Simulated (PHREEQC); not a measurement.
PHREEQC input (ion-association model, phreeqc.dat):

```
SOLUTION 1
  temp 80
  units mol/kgw
  pH 7 charge
  F 0.027
  N(-3) 0.013
END
```

Output:

```
Initial solution 1.

-----------------------------Solution composition------------------------------

	Elements           Molality       Moles

	F                 2.700e-02   2.700e-02
	N(-3)             1.300e-02   1.300e-02

----------------------------Description of solution----------------------------

                                       pH  =   3.574      Charge balance
                                       pe  =   4.000
    Specific Conductance (µS/cm,  80°C)  = 4049
                        Density (g/cm³)  =   0.97215
                               Volume (L)  =   1.02943
                        Activity of water  =   0.999
                 Ionic strength (mol/kgw)  =   1.330e-02
                       Mass of water (kg)  =   1.000e+00
                 Total alkalinity (eq/kg)  =  -1.400e-02
                       Temperature (°C)  =  80.00
                  Electrical balance (eq)  =  -3.299e-15
 Percent error, 100*(Cat-|An|)/(Cat+|An|)  =  -0.00
                               Iterations  =   8
                                  Total H  = 1.110784e+02
                                  Total O  = 5.550622e+01

----------------------------Distribution of species----------------------------

                                               Log       Log       Log    mole V
   Species          Molality    Activity  Molality  Activity     Gamma  cm³/mol

   H+              2.981e-04   2.665e-04    -3.526    -3.574    -0.049      0.00
   OH-             1.105e-09   9.668e-10    -8.957    -9.015    -0.058     -4.51
   H2O             5.551e+01   9.993e-01     1.744    -0.000     0.000     18.54
F             2.700e-02
   HF              1.300e-02   1.304e-02    -1.886    -1.885     0.001     13.90
   F-              1.260e-02   1.102e-02    -1.900    -1.958    -0.058     -2.55
   HF2-            7.020e-04   6.160e-04    -3.154    -3.210    -0.057     22.40
H(0)          6.312e-19
   H2              3.156e-19   3.166e-19   -18.501   -18.500     0.001     28.57
N(-3)         1.300e-02
   NH4+            1.300e-02   1.132e-02    -1.886    -1.946    -0.060     18.00
   NH3             6.261e-07   6.280e-07    -6.203    -6.202     0.001     24.35
O(0)          0.000e+00
   O2              0.000e+00   0.000e+00   -40.397   -40.396     0.001     33.17

------------------------------Saturation indices-------------------------------

  Phase               SI** log IAP   log K(353 K,   1 atm)

  H2(g)           -15.37    -18.50   -3.13  H2
  H2O(g)           -0.33     -0.00    0.33  H2O
  NH3(g)           -7.06     -6.20    0.86  NH3
  O2(g)           -37.29    -40.40   -3.11  O2

**For a gas, SI = log10(fugacity). Fugacity = pressure * phi / 1 atm.
  For ideal gases, phi = 1.
```

Precipitation was switched off in this run. Species that the database lacks are ignored. Constants without temperature data keep their 25 °C values here. Rows of some solids may be left out of the saturation table. The pe isn't typed and stays at its default of 4, so the indices of metals, sulfur and redox gases mean little. The printed conductance leaves out ions that have no diffusion coefficient in the database. Solids whose constants lack an enthalpy keep their 25 °C log K in the table.
